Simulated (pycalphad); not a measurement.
Computed with pycalphad from the COST 507 light-alloy database (1999), at 1 atm. The data set is of 1999 and partly superseded. Phase fractions are per mole of atoms.

**Question.** Give the equilibrium state of Mn-94.1Si (at.%) at 917 °C.

**Answer.** DIAMOND_A4, fraction 0.839, with 100 Si at.%; MN11SI19, fraction 0.161, with 63.3 Si at.%.

**Question.** Give the equilibrium state of Mn-94.1Si (at.%) at 1157 °C.

**Answer.** DIAMOND_A4, fraction 0.815, with 100 Si at.%; LIQUID, fraction 0.185, with 68.2 Si at.%.

Database names, with the compositions (at.%) that they take in these runs: MN11SI19: Si 63 Mn 37. DIAMOND_A4 is diamond (Si).
